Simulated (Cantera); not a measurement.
A closed system holds: 1 mol Ti(OiPr)₄, 0.39 mol NH₃, 1.3 mol N₂, equilibrated at 1327 °C.

These are equilibrium values from Cantera (NASA tables, ideal gas, pure condensed phases), not measurements of a reactor. Candidate condensed phases: C, C₆H₆, C₇H₈, C₈H₁₈, H₂O, Ti, TiC, TiN, TiO, TiO₂, Ti₂O₃, Ti₃O₅, Ti₄O₇; 139 gas species. The feed counts by its element totals alone. TiN, TiC: taken at fixed stoichiometry. Condensed phases not in the tables: solid solutions among these carbides, nitrides and lower oxides. Equilibrium is a limit: real reactors are often held back by kinetics, nucleation or transport.

x: gas mole fraction; n: condensed amount in mol.

```tsv
P (Pa)	x H₂	x CO	x N₂	x H	x CH₄	x HCN	x H₂O	n C(graphite)	n TiC(s)	n TiN(s)
10	0.722	0.199	0.0740	…	8.51e-8	0.000473	1.25e-8	6.99	1.00	0
46	0.724	0.199	0.0741	…	3.94e-7	0.000474	5.79e-8	6.99	1.00	0
220	0.725	0.199	0.0742	…	1.89e-6	0.000475	2.78e-7	6.99	1.00	0
1000	0.726	0.199	0.0742	…	8.60e-6	0.000475	1.26e-6	6.99	1.00	0
4600	0.726	0.199	0.0742	…	3.96e-5	0.000475	5.81e-6	6.99	1.00	0
22000	0.726	0.199	0.0742	…	0.000189	0.000475	2.78e-5	6.99	1.00	0
100000	0.743	0.204	0.0507	…	0.000902	0.000397	0.000133	7.98	0	1.00
```

Some entries are withheld; supply them.


- 10, x H: 0.00462
- 46, x H: 0.00216
- 220, x H: 0.000987
- 1000, x H: 0.000463
- 4600, x H: 0.000216
- 22000, x H: 9.87e-5
- 100000, x H: 4.69e-5
